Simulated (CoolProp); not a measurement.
Values from CoolProp's reference Helmholtz-energy equation of state, Akasaka 2012.

Problem. For CF3OCH3 (HFE-143m), give the phase and the Z, speed of sound (m/s) at 388.3 K and 384 kPa.

Solution. 
- 388.3 K and 384 kPa: gas; Z 0.964, speed of sound 182
